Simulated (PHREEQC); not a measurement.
NaOH is added in steps, without added water, to 1 kg of water holding 0.023 mol HF, 0.0024 mol NaF and 0.00028 mol H4SiO4, at 25 °C. Oxygen alone is held at its pressure in air (log pO2 = -0.68). The system is closed to CO2. The run lets Chalcedony precipitate or redissolve, and no other solid.

Base run: PHREEQC, ion-association model, wateq4f.dat. Each further column changes one thing. The table gives pH.

```
NaOH added (mol)   base  NaF from 0.0024 to 0.0012 mol/kgw  H4SiO4 replaced by H2SiF6 at the same molality  no solid may form  0.017 mol/kgw Sr(NO3)2 added
----------------  -----  ---------------------------------  ----------------------------------------------  -----------------  ----------------------------
0                  2.56                               2.50                                            2.54               2.56                          2.03
0.0042             2.83                               2.78                                            2.80               2.83                    (withheld)
0.0098             3.18                               3.14                                            3.13               3.18                          2.30
0.014              3.48                               3.45                                            3.40               3.48                          2.50
0.0182             3.90                               3.87                                      (withheld)               3.90                          2.83
0.0238            10.67                              10.67                                      (withheld)              10.67                         10.65
0.028             11.60                              11.60                                      (withheld)              11.60                    (withheld)
```

**Question.** Complete the blanks.

**Answer.** 
- 0.0042, 0.017 mol/kgw Sr(NO3)2 added: 2.13
- 0.0182, H4SiO4 replaced by H2SiF6 at the same molality: 3.74
- 0.0238, H4SiO4 replaced by H2SiF6 at the same molality: 5.11
- 0.028, H4SiO4 replaced by H2SiF6 at the same molality: 11.41
- 0.028, 0.017 mol/kgw Sr(NO3)2 added: 11.58

wateq4f.dat counts part of the HF as a dimer, H2F2, which phreeqc.dat doesn't know; its constant is uncertain. SiF6-2 is the database's only silicon fluoride. Solids allowed in the column '0.017 mol/kgw Sr(NO3)2 added': SrF2, Chalcedony.
